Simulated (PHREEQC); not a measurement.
Consider water at 50 °C with 0.0039 mol CuSO4 per kg of water. Closed to the air; pH follows from the charge balance.

Equilibrium calculation in PHREEQC: ion-association model, wateq4f.dat.

Give the saturation index SI = log(IAP/K) of Chalcanthite (CuSO4:5H2O), Tenorite (CuO), Cu(OH)2 (Cu(OH)2), before anything precipitates. Which could form?

Chalcanthite -2.88; Tenorite +0.15; Cu(OH)2 -0.87. Supersaturated: Tenorite. (pH 4.81.)

At this temperature some constants are extrapolated from 25 °C, and those without enthalpy data are left unchanged.
